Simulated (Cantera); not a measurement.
# Nitride etching: TiN + H2O

Charge: 1 mol TiN, 0.13 mol H2O.

Cantera equilibrium calculation (NASA polynomials, part measured and part estimated; ideal gas, pure solids and liquids). Candidate condensed phases: H2O, Ti, TiN, TiO, TiO2, Ti2O3, Ti3O5, Ti4O7; 27 gas species. Mutual solubility and eutectic melting of coexisting phases are not modelled. TiN, TiO: taken at fixed stoichiometry. Condensed phases not in the tables: solid solutions among these carbides, nitrides and lower oxides. Kinetics and transport are ignored.

Task: Map the stable condensed phases over T = 1375, 1425, 1475, 1525, 1575, 1625, 1675, 1725, 1775, 1825, 1875 K and P in Pa = 1, 6.8, 46, 320, 2200, 15000, 100000.

Result: 
```
T in K \ P in Pa
              1    6.8     46    320   2200  15000 100000
   1875       A      A      B      B      B      B      B
   1825       A      A      B      B      B      B      C
   1775       A      B      B      B      B      B      C
   1725       A      B      B      B      B      B      C
   1675       B      B      B      B      B      B      C
   1625       B      B      B      B      B      C      C
   1575       B      B      B      B      B      C      C
   1525       B      B      B      B      C      C      C
   1475       B      B      B      B      C      C      C
   1425       B      B      B      B      C      C      C
   1375       B      B      B      C      C      C      C
```
A: TiN + TiO; B: TiN + Ti2O3; C: TiN + Ti3O5.
